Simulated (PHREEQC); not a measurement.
PHREEQC input (ion-association model, wateq4f.dat):

```
SOLUTION 1
  temp 25
  units mol/kgw
  pH 7 charge
  F 0.087408
  N(-3) 0.039136
  Si 6.8e-05
  Cl 0.091
END
```

Output (species under 1e-08 mol/kgw left out):

```
Initial solution 1.

-----------------------------Solution composition------------------------------

	Elements           Molality       Moles

	Cl                9.100e-02   9.100e-02
	F                 8.741e-02   8.741e-02
	N(-3)             3.914e-02   3.914e-02
	Si                6.800e-05   6.800e-05

----------------------------Description of solution----------------------------

                                       pH  =   1.353      Charge balance
                                       pe  =   4.000
                        Activity of water  =   0.996
                 Ionic strength (mol/kgw)  =   9.279e-02
                       Mass of water (kg)  =   1.000e+00
                 Total alkalinity (eq/kg)  =  -1.393e-01
                       Temperature (°C)  =  25.00
                  Electrical balance (eq)  =  -1.428e-17
 Percent error, 100*(Cat-|An|)/(Cat+|An|)  =  -0.00
                               Iterations  =  17
                                  Total H  = 1.113080e+02
                                  Total O  = 5.550622e+01

----------------------------Distribution of species----------------------------

                                               Log       Log       Log    mole V
   Species          Molality    Activity  Molality  Activity     Gamma  cm³/mol

   H+              5.359e-02   4.439e-02    -1.271    -1.353    -0.082      0.00
   H2O             5.551e+01   9.956e-01     1.744    -0.002     0.000     18.07
Cl            9.100e-02
   Cl-             9.100e-02   7.004e-02    -1.041    -1.155    -0.114     (0)
F             8.741e-02
   HF              6.357e-02   6.495e-02    -1.197    -1.187     0.009     (0)
   H2F2            1.076e-02   1.099e-02    -1.968    -1.959     0.009     (0)
   F-              1.271e-03   9.755e-04    -2.896    -3.011    -0.115     (0)
   HF2-            3.168e-04   2.431e-04    -3.499    -3.614    -0.115     (0)
   SiF6-2          6.800e-05   2.620e-05    -4.167    -4.582    -0.414     (0)
N(-3)         3.914e-02
   NH4+            3.914e-02   3.074e-02    -1.407    -1.512    -0.105     (0)
Si            6.800e-05
   SiF6-2          6.800e-05   2.620e-05    -4.167    -4.582    -0.414     (0)

------------------------------Saturation indices-------------------------------

  Phase               SI** log IAP   log K(298 K,   1 atm)

  Chalcedony       -7.74    -11.29   -3.55  SiO2
  Cristobalite     -7.70    -11.29   -3.59  SiO2
  H2(g)           -10.71    -13.86   -3.15  H2
  H2O(g)           -1.51     -0.00    1.51  H2O
  NH3(g)          -11.17     -9.40    1.77  NH3
  O2(g)           -61.78    -64.67   -2.89  O2
  Quartz           -7.31    -11.29   -3.98  SiO2
  Silicagel        -8.27    -11.29   -3.02  SiO2
  SiO2(a)          -8.58    -11.29   -2.71  SiO2

**For a gas, SI = log10(fugacity). Fugacity = pressure * phi / 1 atm.
  For ideal gases, phi = 1.
```

No solid was allowed to form. wateq4f.dat counts part of the HF as a dimer, H2F2, which phreeqc.dat doesn't know; its constant is uncertain. SiF6-2 is the database's only silicon fluoride. Rows of some solids may be left out of the saturation table. The pe isn't typed and stays at its default of 4, so the indices of metals, sulfur and redox gases mean little.
